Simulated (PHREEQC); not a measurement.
Part of a PHREEQC output (ion-association model, phreeqc.dat) (species under 1e-09 mol/kgw left out):

```
Initial solution 1.

-----------------------------Solution composition------------------------------

	Elements           Molality       Moles

	Na                8.820e-02   8.820e-02
	P                 8.600e-02   8.600e-02

----------------------------Description of solution----------------------------

                                       pH  =   5.299      Charge balance
                                       pe  =   4.000
    Specific Conductance (µS/cm,  25°C)  = 6081
                        Density (g/cm³)  =   1.00464
                               Volume (L)  =   1.00570
                        Activity of water  =   0.997
                 Ionic strength (mol/kgw)  =   9.018e-02
                       Mass of water (kg)  =   1.000e+00
                 Total alkalinity (eq/kg)  =   2.200e-03
                       Temperature (°C)  =  25.00
                  Electrical balance (eq)  =  -7.177e-16
 Percent error, 100*(Cat-|An|)/(Cat+|An|)  =  -0.00
                               Iterations  =   9
                                  Total H  = 1.111822e+02
                                  Total O  = 5.585022e+01

----------------------------Distribution of species----------------------------

                                               Log       Log       Log    mole V
   Species          Molality    Activity  Molality  Activity     Gamma  cm³/mol

   H+              6.055e-06   5.024e-06    -5.218    -5.299    -0.081      0.00
   OH-             2.611e-09   2.009e-09    -8.583    -8.697    -0.114     -3.76
   H2O             5.551e+01   9.970e-01     1.744    -0.001     0.000     18.07
Na            8.820e-02
   Na+             8.806e-02   6.966e-02    -1.055    -1.157    -0.102     -1.11
   NaHPO4-         1.405e-04   1.116e-04    -3.852    -3.952    -0.100     40.00
P             8.600e-02
   H2PO4-          8.370e-02   6.649e-02    -1.077    -1.177    -0.100     33.56
   HPO4-2          2.114e-03   8.218e-04    -2.675    -3.085    -0.410      7.72
   NaHPO4-         1.405e-04   1.116e-04    -3.852    -3.952    -0.100     40.00
   H3PO4           4.817e-05   4.918e-05    -4.317    -4.308     0.009     47.41

------------------------------Saturation indices-------------------------------

  Phase               SI** log IAP   log K(298 K,   1 atm)

  H2(g)           -18.65    -21.75   -3.10  H2
  H2O(g)           -1.50     -0.00    1.50  H2O
  O2(g)           -45.99    -48.89   -2.89  O2

**For a gas, SI = log10(fugacity). Fugacity = pressure * phi / 1 atm.
  For ideal gases, phi = 1.
```

What share of the P does its main species hold, and what mean charge does dissolved P carry?

H2PO4- holds 97 % of the P; over all its species the charge per P is -1.02.

No solid was allowed to form. Rows of some solids may be left out of the saturation table. The pe isn't typed and stays at its default of 4, so the indices of metals, sulfur and redox gases mean little.
